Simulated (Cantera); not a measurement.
Predominance diagram of Cu at 625 K against the partial pressures of O2 and F2 (log10, bar). Cantera with NASA thermochemical tables; ideal gases at 1 bar, condensed phases pure. Candidates: Cu(s), CuF2(s), CuO(s), Cu2O(s). Only these pure phases compete in this equilibrium. 

```
log p(F2) \ log p(O2)
        columns: -26, -24.8, -23.6, -22.5, -21.3, -20.1, -18.9, -17.7, -16.5, -15.4, -14.2, -13, -11.8, -10.6, -9.5, -8.3, -7.1, -5.9, -4.7, -3.5, -2.4, -1.2, 0
      1  A A A A A A A A A A A A A A A A A A A A A A A
   -3.8  A A A A A A A A A A A A A A A A A A A A A A A
   -8.7  A A A A A A A A A A A A A A A A A A A A A A A
  -13.5  A A A A A A A A A A A A A A A A A A A A A A A
  -18.4  A A A A A A A A A A A A A A A A A A A A A A A
  -23.2  A A A A A A A A A A A A A A A A A A A A A A A
  -28.1  A A A A A A A A A A A A A A A A A A A A A A A
  -32.9  A A A A A A A A A A A A A A A B B B B B B B B
  -37.8  C C C C C D D D D D D D B B B B B B B B B B B
  -42.6  C C C C C D D D D D D D B B B B B B B B B B B
  -47.5  C C C C C D D D D D D D B B B B B B B B B B B
  -52.3  C C C C C D D D D D D D B B B B B B B B B B B
  -57.2  C C C C C D D D D D D D B B B B B B B B B B B
    -62  C C C C C D D D D D D D B B B B B B B B B B B
```

A: CuF2(s); B: CuO(s); C: Cu(s); D: Cu2O(s).
